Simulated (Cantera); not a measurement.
Cantera with NASA thermochemical tables; ideal gases at 1 bar, condensed phases pure. Values are per mole of reaction as written; species without (g) are pure solids or liquids, kept so even where they would boil at 1 bar.

Question: Between 300 and 1223 K, where is each reaction favourable under standard conditions?
- 6 BN + 3 H2O(g) + 8 NO2(g) → 7 N2O(g) + 6 HBO2(g)
- 2 NO2(g) + 2 HBO2(g) → 2 BN + H2O2(g) + 3 O2(g)

Answer: 
- 6 BN + 3 H2O(g) + 8 NO2(g) → 7 N2O(g) + 6 HBO2(g): ΔG° is -956 kJ at 300 K and -1320 kJ at 1223 K; it stays negative (K > 1). ΔH° is -852 kJ and ΔS° 383 J/K at 1223 K.
- 2 NO2(g) + 2 HBO2(g) → 2 BN + H2O2(g) + 3 O2(g): ΔG° is 439 kJ at 300 K and 502 kJ at 1223 K; it stays positive (K < 1). ΔH° is 429 kJ and ΔS° -59 J/K at 1223 K.
